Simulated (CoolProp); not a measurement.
A single-stage vapour-compression cycle with 1-butene: evaporating at 240.15 K (dew point), condensing at 264.15 K (bubble point), superheat 10 K, subcooling 0 K, compressor efficiency 0.85, no pressure losses. Each further row changes one setting.

Computed with CoolProp (reference Helmholtz-energy equation of state, Lemmon 2005). It is a short technical equation, of lower accuracy than the large ones.

| case | cooling COP | pressure ratio | discharge temperature (K) | refrigerating effect (kJ/kg) | volumetric capacity (kJ/m³) |
|---|---|---|---|---|---|
| as stated | … | 2.91 | 286.1 | 379 | 325 |
| evaporating temperature 245.15 K | … | 2.28 | 283.1 | 385 | 414 |
| condensing temperature 259.15 K | … | … | 279.2 | 390 | 334 |
| subcooling 5 K | 8.06 | 2.91 | 286.1 | 390 | 334 |
| superheat 20 K | 7.80 | 2.91 | … | … | 323 |
| compressor efficiency 0.75 | 6.92 | 2.91 | 290.4 | 379 | 325 |

Question: Some entries are withheld; supply them.

Answer: 
- as stated, cooling COP: 7.84
- evaporating temperature 245.15 K, cooling COP: 10.3
- condensing temperature 259.15 K, cooling COP: 10.1
- condensing temperature 259.15 K, pressure ratio: 2.38
- superheat 20 K, discharge temperature (K): 296.5
- superheat 20 K, refrigerating effect (kJ/kg): 393
